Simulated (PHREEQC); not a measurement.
0.03 g of hydrous ferric oxide (600 m²/g; 0.2 weak and 0.005 strong sites per Fe, Dzombak-Morel constants, diffuse double layer) in 1 kg of water with 0.01 mol/kgw of an inert sodium salt and 0.0009 mmol/kgw MnCl2 and 0.00028 mmol/kgw SrCl2, at 25 °C; the pH is set by adding NaOH or the inert anion's acid. The system is closed to oxygen. CO2 from the air is kept out. Precipitation was switched off in this run.

Base run: PHREEQC, ion-association model, wateq4f.dat. Each further column changes one thing. The table gives Mn sorbed (%).

```
pH     base  no electrostatic term (-no_edl)  background salt from 0.01 to 0.001 mol/kgw  oxide from 0.03 to 0.15 g/kgw  5.3e-05 mol/kgw CdCl2 added
----  -----  -------------------------------  ------------------------------------------  -----------------------------  ---------------------------
4       0.0                              0.0                                         0.0                            0.0                          0.0
4.38    0.0                              0.0                                         0.0                            0.0                          0.0
5.12    0.0                              0.0                                         0.0                            0.1                          0.0
5.5     0.1                              0.2                                         0.1                            0.3                          0.1
6.25    1.3                              6.3                                         1.3                            6.3                          0.4
6.62    5.9                             23.2                                         6.3                           24.1                          0.6
7.38   55.9                             78.7                                        59.4                           89.0                          3.6
7.75   83.9                             91.1                                        86.3                           97.6                            ?
8.5    99.2                             98.1                                        99.4                           99.9                         21.1
8.88   99.8                             98.9                                        99.9                          100.0                            ?
9.62  100.0                             99.4                                       100.0                          100.0                         35.7
10    100.0                             99.4                                       100.0                          100.0                            ?
```

Problem. What belongs in the gaps?

Solution. 
- 7.75, 5.3e-05 mol/kgw CdCl2 added: 8.1
- 8.88, 5.3e-05 mol/kgw CdCl2 added: 26.9
- 10, 5.3e-05 mol/kgw CdCl2 added: 43.0

 In at least one series the solution becomes supersaturated in solids that the run did not let form, among them Cd(OH)2.
